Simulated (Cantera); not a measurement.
A Cantera script and what it prints.

```python
import numpy as np
import cantera as ct

gas_names = """
    F FO FO2 F2 F2O FS2F,fluorodisu H HF HNO HNO2 HNO3 HOF HO2 HSO3F H2 H2F2 H2O H2O2 H2S H2SO4 H3F3
    H4F4 H5F5 H6F6 H7F7 N NF NF2 NF3 NH NH2 NH3 NH2OH NO NO2 NO3 N2 N2H2 N2H4 N2O O OH O2 O3 S SF SF2
    SF3 SF4 SF5 SF6 SH SN SO SOF2 SO2 SO2F2 SO3 S2 S2F2,thiothiony S2O S8
""".split()
cond_names = """
    H2O(s) H2O(L) H2SO4(L) S(cr1) S(cr2) S(L)
""".split()


def load(file, names, dense=False):
    # The tables refer to 1 bar. Condensed volumes are neglected.
    table = {s.name: s for s in ct.Species.list_from_file(file)}
    out = []
    for n in names:
        d = dict(table[n].input_data)
        d["thermo"] = dict(d["thermo"], **{"reference-pressure": 1e5})
        if dense:
            d["equation-of-state"] = {"model": "constant-volume", "density": "1e6 g/cm^3"}
        out.append(ct.Species.from_dict(d))
    return out


gas = ct.Solution(thermo="ideal-gas", species=load("nasa_gas.yaml", gas_names))
cond = {s.name: ct.Solution(thermo="fixed-stoichiometry", species=[s], name=s.name)
        for s in load("nasa_condensed.yaml", cond_names, dense=True)}
atoms = {
    'SF6': {'S': 1, 'F': 6},
    'H2O': {'H': 2, 'O': 1},
    'N2': {'N': 2},
}
top_T = {}  # K; cautious upper limits of use, not melting points


def equilibrate(T, P, feed):
    n = {}
    for name, mol in feed.items():
        for a, k in atoms[name].items():
            n[a] = n.get(a, 0.0) + k * mol
    gas.TPX = T, P, n
    mass = sum(n.values()) * gas.mean_molecular_weight
    gas.equilibrate("TP")
    valid = [c for c in cond.values() if c.min_temp <= T <= top_T.get(c.name, c.max_temp)]
    mix = ct.Mixture([(gas, mass / gas.mean_molecular_weight)] + [(c, 0.0) for c in valid])
    mix.T, mix.P = T, P
    mix.equilibrate("TP", solver="vcs", rtol=1e-11, max_steps=5000)
    return mix


results = []
feed = {'SF6': 1, 'H2O': 4.4, 'N2': 10}  # mol
P = 100000  # Pa
for T in [925, 1075, 1225, 1375, 1525, 1675, 1825, 1975, 2125, 2275, 2425]:
    mix = equilibrate(T, P, feed)
    results.append((T, P, feed, dict(zip(mix.species_names, mix.species_moles))))

top = {s: max(r[3][s] / sum(r[3][g] for g in gas_names) for r in results) for s in gas_names}
cols = sorted((s for s in top if top[s] > 1e-06), key=lambda s: -top[s])[:5]
seen = [c for c in cond_names if any(r[3].get(c, 0) > 1e-12 for r in results)]
print("log10 of partial pressures in bar; condensed amounts in mol")
print(f"{'T/K':>10s}" + "".join(f"{s[:9]:>10s}" for s in cols + seen))
for T, P, feed, n in results:
    ng = sum(n[g] for g in gas_names)
    print(f"{T:10.4g}" + "".join(f"{np.log10(max(n[s] / ng * P / 1e5, 1e-99)):10.3f}" for s in cols)
          + "".join(f"{n.get(c, 0):10.4g}" for c in seen))
```

Result:

```
log10 of partial pressures in bar; condensed amounts in mol
       T/K        N2        HF       H2O       SO2        O2
       925    -0.272    -0.494    -1.126    -1.478    -1.779
      1075    -0.275    -0.497    -1.129    -1.325    -1.627
      1225    -0.276    -0.498    -1.130    -1.290    -1.592
      1375    -0.276    -0.498    -1.130    -1.282    -1.584
      1525    -0.277    -0.498    -1.130    -1.279    -1.583
      1675    -0.277    -0.498    -1.131    -1.278    -1.586
      1825    -0.277    -0.498    -1.132    -1.277    -1.591
      1975    -0.277    -0.498    -1.134    -1.277    -1.598
      2125    -0.278    -0.499    -1.138    -1.278    -1.609
      2275    -0.279    -0.499    -1.146    -1.281    -1.622
      2425    -0.281    -0.500    -1.162    -1.289    -1.635
```

Cantera equilibrium calculation (NASA polynomials, part measured and part estimated; ideal gas, pure solids and liquids).
